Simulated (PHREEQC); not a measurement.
PHREEQC input (ion-association model, phreeqc.dat):

```
SOLUTION 1
  temp 25
  units mmol/kgw
  pH 7 charge
  Cl 0.78
END
USE solution 1
INCREMENTAL_REACTIONS true
KINETICS 1
  Pyrite
    -m0 0.29
    -parms 0.2 0.67 0.5 -0.11
  -steps 125000 125000 125000 125000 125000 125000 125000 125000 125000 125000 125000 125000 125000 125000 125000 125000
  -cvode true
EQUILIBRIUM_PHASES 1
  Fe(OH)3(a) 0 0
  O2(g) -0.68 10
SELECTED_OUTPUT 1
  -reset false
  -pH true
  -pe true
  -ionic_strength true
  -water true
  -kinetic_reactants Pyrite
  -totals Cl Fe S Fe(2) Fe(3) S(-2) S(6)
  -molalities H+ Fe+2 Cl- SO4-2 OH- O2 HSO4- S-2 HS- H2S
    FeOH+ Fe(OH)3- FeCl+ FeSO4 FeHSO4+ Fe(HS)2 Fe(HS)3- Fe+3 FeOH+2 Fe(OH)2+
    Fe(OH)3 Fe(OH)4- Fe(OH)2 Fe2(OH)2+4 Fe3(OH)4+5 FeCl+2 FeCl2+ FeCl3 FeSO4+ FeHSO4+2
    Fe(SO4)2-
  -equilibrium_phases Fe(OH)3(a)
  -saturation_indices Pyrite
PRINT
  -reset false
END
```

Selected output (columns that matter, 16 of 16 rows; time (s) added in front):

```
time (s)	pH	mu	Fe	S	m_H+	m_Cl-	m_SO4-2	m_OH-	m_HSO4-	m_Fe+3	m_FeOH+2	si_Pyrite	k_Pyrite	dk_Pyrite
125000	3.1071	0.00086798	1.3307e-05	2.6614e-05	0.00080674	0.00077998	2.4691e-05	1.3392e-11	1.6995e-06	1.2092e-06	8.5604e-06	-229.08	0.28999	-1.3307e-05
250000	3.094	0.0009542	2.6566e-05	5.3132e-05	0.00083253	0.00077995	4.8798e-05	1.3016e-11	3.4456e-06	2.4733e-06	1.6879e-05	-228.18	0.28997	-1.3259e-05
375000	3.0818	0.0010387	3.978e-05	7.956e-05	0.00085744	0.00077993	7.2344e-05	1.2673e-11	5.2318e-06	3.7829e-06	2.4945e-05	-227.65	0.28996	-1.3214e-05
500000	3.0703	0.0011215	5.2952e-05	0.0001059	0.00088153	0.0007799	9.5355e-05	1.2359e-11	7.0529e-06	5.1296e-06	3.2754e-05	-227.28	0.28995	-1.3172e-05
625000	3.0595	0.0012027	6.6085e-05	0.00013217	0.00090486	0.00077988	0.00011786	1.207e-11	8.9041e-06	6.5065e-06	4.0304e-05	-226.99	0.28993	-1.3133e-05
750000	3.0492	0.0012823	7.918e-05	0.00015836	0.00092749	0.00077985	0.00013987	1.1803e-11	1.0782e-05	7.9077e-06	4.7599e-05	-226.75	0.28992	-1.3095e-05
875000	3.0395	0.0013603	9.2241e-05	0.00018448	0.00094947	0.00077983	0.00016143	1.1555e-11	1.2683e-05	9.3281e-06	5.4645e-05	-226.55	0.28991	-1.306e-05
1e+06	3.0302	0.0014369	0.00010527	0.00021054	0.00097084	0.0007798	0.00018255	1.1324e-11	1.4604e-05	1.0763e-05	6.1447e-05	-226.38	0.28989	-1.3027e-05
1.125e+06	3.0214	0.0015122	0.00011826	0.00023653	0.00099165	0.00077977	0.00020326	1.1108e-11	1.6544e-05	1.221e-05	6.8014e-05	-226.23	0.28988	-1.2995e-05
1.25e+06	3.013	0.001586	0.00013123	0.00026246	0.0010119	0.00077975	0.00022358	1.0906e-11	1.85e-05	1.3664e-05	7.4354e-05	-226.1	0.28987	-1.2965e-05
1.375e+06	3.005	0.0016586	0.00014417	0.00028833	0.0010317	0.00077972	0.00024353	1.0716e-11	2.047e-05	1.5125e-05	8.0475e-05	-225.98	0.28986	-1.2937e-05
1.5e+06	2.9973	0.00173	0.00015707	0.00031415	0.0010511	0.0007797	0.00026313	1.0537e-11	2.2454e-05	1.6588e-05	8.6387e-05	-225.87	0.28984	-1.2909e-05
1.625e+06	2.9899	0.0018002	0.00016996	0.00033992	0.00107	0.00077967	0.0002824	1.0368e-11	2.445e-05	1.8053e-05	9.2097e-05	-225.77	0.28983	-1.2883e-05
1.75e+06	2.9827	0.0018693	0.00018282	0.00036563	0.0010885	0.00077965	0.00030135	1.0208e-11	2.6457e-05	1.9518e-05	9.7615e-05	-225.68	0.28982	-1.2858e-05
1.875e+06	2.9758	0.0019373	0.00019565	0.0003913	0.0011067	0.00077962	0.00032	1.0057e-11	2.8475e-05	2.0981e-05	0.00010295	-225.59	0.2898	-1.2833e-05
2e+06	2.9692	0.0020043	0.00020846	0.00041692	0.0011244	0.0007796	0.00033836	9.9122e-12	3.0501e-05	2.2441e-05	0.00010811	-225.52	0.28979	-1.281e-05
```

Complexes and solids missing from the database can't appear.
